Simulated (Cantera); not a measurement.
Feed: 1 mol Fe, 0.34 mol SO2, a varied amount of CO, equilibrated at 0.0133 bar.

Method: chemical equilibrium by Gibbs-energy minimisation in Cantera with the NASA 1993 tables (ideal gas, pure condensed phases). Candidate condensed phases: C, Fe, Fe(CO)5, FeO, FeS, FeSO4, FeS2, Fe2O3, Fe2(SO4)3, Fe3O4, S; 25 gas species. Each liquid is taken as pure. Metal and sulfide melt together well below either melting point, which pure phases cannot show. Mutual solubility and eutectic melting of coexisting phases are not modelled. The tables' stoichiometric FeO is somewhat more stable than real wüstite, so its field is too wide. FeO, FeS: taken at fixed stoichiometry. Kinetics and transport are ignored.

Stable condensed phases, one row left out:

```
T in °C \ n(CO) in mol
         5.6 7.1   9  11  14  18  23  29  37  47  60  76  96
   1552    A   B   B   B   B   B   B   B   B   B   B   B   B
   1352    C   C   C   C   C   C   C   B   B   B   B   B   B
   1252    C   C   C   C   C   C   C   C   C   C   C   C   B
   1152    C   C   C   C   C   C   C   C   C   C   C   C   C
   1052    C   C   C   C   C   C   C   C   C   C   C   C   C
    952    C   C   C   C   C   C   C   C   C   C   C   C   C
    852    C   C   C   C   C   C   C   C   C   C   C   C   C
    752    C   C   C   C   C   C   C   C   C   C   C   C   C
```

A: Fe + FeO; B: Fe; C: Fe + FeS.

### Question
Give the row for 1452 °C.

### Answer
5.6: Fe + FeS; 7.1: Fe + FeS; 9: Fe + FeS; 11: Fe; 14: Fe; 18: Fe; 23: Fe; 29: Fe; 37: Fe; 47: Fe; 60: Fe; 76: Fe; 96: Fe.
